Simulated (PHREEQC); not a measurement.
PHREEQC input (ion-association model, phreeqc.dat):

```
SOLUTION 1
  temp 80
  units mol/kgw
  pH 7 charge
  S(6) 0.15302
  Al 1.32e-05
  Mn(2) 0.023
END
```

Output (species under 1e-10 mol/kgw left out):

```
Initial solution 1.

-----------------------------Solution composition------------------------------

	Elements           Molality       Moles

	Al                1.320e-05   1.320e-05
	Mn(2)             2.300e-02   2.300e-02
	S(6)              1.530e-01   1.530e-01

----------------------------Description of solution----------------------------

                                       pH  =   1.018      Charge balance
                                       pe  =   4.000
    Specific Conductance (µS/cm,  80°C)  = 101826
                        Density (g/cm³)  =   0.98215
                               Volume (L)  =   1.03470
                        Activity of water  =   0.995
                 Ionic strength (mol/kgw)  =   1.845e-01
                       Mass of water (kg)  =   1.000e+00
                 Total alkalinity (eq/kg)  =  -2.600e-01
                       Temperature (°C)  =  80.00
                  Electrical balance (eq)  =   2.866e-15
 Percent error, 100*(Cat-|An|)/(Cat+|An|)  =   0.00
                               Iterations  =  15
                                  Total H  = 1.112724e+02
                                  Total O  = 5.611830e+01

----------------------------Distribution of species----------------------------

                                               Log       Log       Log    mole V
   Species          Molality    Activity  Molality  Activity     Gamma  cm³/mol

   H+              1.224e-01   9.584e-02    -0.912    -1.018    -0.106      0.00
   H2O             5.551e+01   9.950e-01     1.744    -0.002     0.000     18.54
Al            1.320e-05
   AlSO4+          8.359e-06   5.941e-06    -5.078    -5.226    -0.148     (0)
   Al+3            3.570e-06   3.943e-07    -5.447    -6.404    -0.957    -44.54
   Al(SO4)2-       8.559e-07   6.083e-07    -6.068    -6.216    -0.148     (0)
   AlHSO4+2        4.114e-07   1.133e-07    -6.386    -6.946    -0.560     (0)
   AlOH+2          3.591e-09   1.012e-09    -8.445    -8.995    -0.550    -29.03
Mn(2)         2.300e-02
   Mn+2            1.739e-02   5.200e-03    -1.760    -2.284    -0.524    -18.28
   MnSO4           5.610e-03   5.853e-03    -2.251    -2.233     0.018      8.93
S(6)          1.530e-01
   HSO4-           1.376e-01   9.966e-02    -0.861    -1.001    -0.140     41.87
   SO4-2           9.827e-03   2.610e-03    -2.008    -2.583    -0.576     17.52
   MnSO4           5.610e-03   5.853e-03    -2.251    -2.233     0.018      8.93
   AlSO4+          8.359e-06   5.941e-06    -5.078    -5.226    -0.148     (0)
   Al(SO4)2-       8.559e-07   6.083e-07    -6.068    -6.216    -0.148     (0)
   AlHSO4+2        4.114e-07   1.133e-07    -6.386    -6.946    -0.560     (0)

------------------------------Saturation indices-------------------------------

  Phase               SI** log IAP   log K(353 K,   1 atm)

  Al(OH)3(a)      -11.13     -3.36    7.77  Al(OH)3
  Gibbsite         -8.86     -3.36    5.51  Al(OH)3
  H2(g)           -10.26    -13.39   -3.13  H2
  H2O(g)           -0.34     -0.00    0.33  H2O
  Hausmannite     -40.25      9.29   49.54  Mn3O4
  Manganite       -20.57      4.77   25.34  MnOOH
  O2(g)           -47.52    -50.62   -3.11  O2
  Pyrochroite     -15.45     -0.25   15.20  Mn(OH)2
  Pyrolusite      -24.16      9.78   33.95  MnO2:H2O

**For a gas, SI = log10(fugacity). Fugacity = pressure * phi / 1 atm.
  For ideal gases, phi = 1.
```

No solid was allowed to form. Species that the database lacks are ignored. Away from 25 °C the constants follow the database's enthalpies or fits; those with neither stay at their 25 °C values. Rows of some solids may be left out of the saturation table. The pe isn't typed and stays at its default of 4, so the indices of metals, sulfur and redox gases mean little. Solids whose constants lack an enthalpy keep their 25 °C log K in the table.
